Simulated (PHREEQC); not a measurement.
PHREEQC input (Pitzer model, pitzer.dat):

```
SOLUTION 1
  temp 20
  units mol/kgw
  pH 7 charge
  Br 0.062
  Li 0.062
  Cl 0.07
  Mg 0.035
END
```

Output:

```
Initial solution 1.

-----------------------------Solution composition------------------------------

	Elements           Molality       Moles

	Br                6.200e-02   6.200e-02
	Cl                7.000e-02   7.000e-02
	Li                6.200e-02   6.200e-02
	Mg                3.500e-02   3.500e-02

----------------------------Description of solution----------------------------

                                       pH  =   6.838      Charge balance
                                       pe  =   4.000
    Specific Conductance (µS/cm,  20°C)  = 10974
                        Density (g/cm³)  =   1.00488
                               Volume (L)  =   1.00382
                        Activity of water  =   0.996
                 Ionic strength (mol/kgw)  =   1.670e-01
                       Mass of water (kg)  =   1.000e+00
                 Total alkalinity (eq/kg)  =   1.551e-16
                       Temperature (°C)  =  20.00
                  Electrical balance (eq)  =  -1.390e-13
 Percent error, 100*(Cat-|An|)/(Cat+|An|)  =  -0.00
                               Iterations  =   7
                         Gamma iterations  =   3
                      Osmotic coefficient  =   0.90747
                         Density of water  =   0.99820
                                  Total H  = 1.110124e+02
                                  Total O  = 5.550622e+01

----------------------------Distribution of species----------------------------

                                                    MacInnes  MacInnes
                                MacInnes       Log       Log       Log    mole V
   Species          Molality    Activity  Molality  Activity     Gamma  cm³/mol

   H+              1.795e-07   1.451e-07    -6.746    -6.838    -0.092      0.00
   OH-             7.368e-08   4.700e-08    -7.133    -7.328    -0.195     -3.81
   H2O             5.551e+01   9.963e-01     1.744    -0.002     0.000     18.05
Br            6.200e-02
   Br-             6.200e-02   4.573e-02    -1.208    -1.340    -0.132     24.69
Cl            7.000e-02
   Cl-             7.000e-02   5.116e-02    -1.155    -1.291    -0.136     18.24
Li            6.200e-02
   Li+             6.200e-02   4.911e-02    -1.208    -1.309    -0.101     -0.93
Mg            3.500e-02
   Mg+2            3.500e-02   1.272e-02    -1.456    -1.896    -0.440    -20.83
   MgOH+           1.058e-07   8.697e-08    -6.975    -7.061    -0.085     (0)

------------------------------Saturation indices-------------------------------

  Phase               SI** log IAP   log K(293 K,   1 atm)

  Bischofite       -9.14     -4.49    4.65  MgCl2:6H2O
  Brucite          -5.61    -16.55  -10.94  Mg(OH)2
  H2O(g)           -1.64     -0.00    1.63  H2O
  MgCl2_2H2O      -19.46     -4.48   14.98  MgCl2:2H2O
  MgCl2_4H2O      -11.56     -4.48    7.08  MgCl2:4H2O

**For a gas, SI = log10(fugacity). Fugacity = pressure * phi / 1 atm.
  For ideal gases, phi = 1.
```

Precipitation was switched off in this run. Complexes and solids missing from the database can't appear. Rows of some solids may be left out of the saturation table. The pe isn't typed and stays at its default of 4, so the indices of metals, sulfur and redox gases mean little.
